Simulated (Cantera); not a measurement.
A freely propagating, adiabatic, planar premixed flame of C2H4 : O2 : N2 = 1 : 4.41 : 16.6 (molar parts), equivalence ratio 0.68, unburnt at 523 K and 10.0 bar; mixture-averaged transport, grid criteria slope 0.08 and curve 0.16, no radiation.

Detailed kinetics in Cantera: GRI-Mech 3.0 (53 species, 325 reactions). GRI-Mech 3.0 was tuned for natural gas; its chemistry of ethylene as a main component is partial and can be far from experiment. Burning velocities carry a grid error of a few per cent, more on coarse grids.

### Question
Predict: laminar burning velocity; thermal thickness; peak x(OH); peak x(C2H); peak x(CH2O).

### Answer
- laminar burning velocity = 58.5 cm/s
- thermal thickness = 0.0504 mm
- peak x(OH) = 0.00416
- peak x(C2H) = 2.67e-7
- peak x(CH2O) = 0.00117
